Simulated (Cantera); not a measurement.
Input (Python, Cantera) and output of one run.

```python
import numpy as np
import cantera as ct

gas_names = """
    O2 SO2
""".split()
cond_names = """
    Fe(c) FeO(s) FeS(c) Fe2O3(s) Fe3O4(s)
""".split()


# ... load() reads the species with a 1 bar reference pressure and builds the phases ...
species = {s.name: s for s in load("nasa_gas.yaml", gas_names) + load("nasa_condensed.yaml", cond_names)}
T = 1225
g = {n: (s.thermo.h(T) - T * s.thermo.s(T)) / (ct.gas_constant * T * np.log(10)) for n, s in species.items()}
valid = cond_names  # the entries whose range holds T


def stable(la, lb):
    # potentials (over RT ln 10) of the two non-metals from log10 p(O2) and log10 p(SO2) in bar
    mu = {}
    mu["O"] = (g["O2"] + la) / 2
    mu["S"] = (g["SO2"] + lb - 2 * mu["O"]) / 1
    cost = {}
    for n in valid:
        c = species[n].composition
        cost[n] = (g[n] - sum(c.get(e, 0) * m for e, m in mu.items())) / c["Fe"]
    return min(cost, key=cost.get)


results = []
for lb in [0, -1.7, -3.4, -5.1, -6.8, -8.5, -10.2, -11.9, -13.6, -15.3, -17]:
    row = [stable(la, lb) for la in [-15, -14.2, -13.4, -12.6, -11.8, -11.1, -10.3, -9.5, -8.7, -7.9, -7.1, -6.3, -5.5, -4.7, -3.9, -3.2, -2.4, -1.6, -0.8, 0]]
    results.append(row)
    print(f"{lb:6.1f}  " + " ".join(f"{valid.index(n):x}" for n in row))
print("key: " + ", ".join(f"{i:x} {n}" for i, n in enumerate(valid)))
```

It prints:

```
   0.0  2 2 2 2 2 2 4 4 4 4 4 4 3 3 3 3 3 3 3 3
  -1.7  2 2 2 2 4 4 4 4 4 4 4 4 3 3 3 3 3 3 3 3
  -3.4  2 2 2 1 4 4 4 4 4 4 4 4 3 3 3 3 3 3 3 3
  -5.1  2 1 1 1 4 4 4 4 4 4 4 4 3 3 3 3 3 3 3 3
  -6.8  1 1 1 1 4 4 4 4 4 4 4 4 3 3 3 3 3 3 3 3
  -8.5  1 1 1 1 4 4 4 4 4 4 4 4 3 3 3 3 3 3 3 3
 -10.2  1 1 1 1 4 4 4 4 4 4 4 4 3 3 3 3 3 3 3 3
 -11.9  1 1 1 1 4 4 4 4 4 4 4 4 3 3 3 3 3 3 3 3
 -13.6  1 1 1 1 4 4 4 4 4 4 4 4 3 3 3 3 3 3 3 3
 -15.3  1 1 1 1 4 4 4 4 4 4 4 4 3 3 3 3 3 3 3 3
 -17.0  1 1 1 1 4 4 4 4 4 4 4 4 3 3 3 3 3 3 3 3
key: 0 Fe(c), 1 FeO(s), 2 FeS(c), 3 Fe2O3(s), 4 Fe3O4(s)
```

Source: NASA polynomial tables (part measured, part estimated), evaluated in Cantera. FeO, FeS: taken at fixed stoichiometry. Part of the grid cannot be reached: there another gas would pass 10 bar, or a non-metal would condense.
